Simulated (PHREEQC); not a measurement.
**Metal-bearing waste water: speciation**

Solution (25 °C): 120 mmol/kgw CuSO4, 78 mmol/kgw CuCl2 and 5 mmol/kgw NaH2PO4. Closed to the air; pH follows from the charge balance.

Model: ion-association model, wateq4f.dat, run in PHREEQC.

### Question
Give the saturation index SI = log(IAP/K) of Antlerite (Cu3(OH)4SO4), Brochantite (Cu4(OH)6SO4), Atacamite (Cu2(OH)3Cl), Mirabilite (Na2SO4:10H2O), Chalcanthite (CuSO4:5H2O), Cu3(PO4)2:3H2O (Cu3(PO4)2:3H2O), before anything precipitates. Which could form?

### Answer
Antlerite +2.54; Brochantite +2.63; Atacamite +1.59; Mirabilite -5.80; Chalcanthite -0.82; Cu3(PO4)2:3H2O +3.87. Supersaturated: Antlerite, Brochantite, Atacamite, Cu3(PO4)2:3H2O. (pH 4.33.)

H3PO4, which wateq4f.dat lacks, is added to it with the constant of phreeqc.dat. The database has no phosphate complexes of Cu.
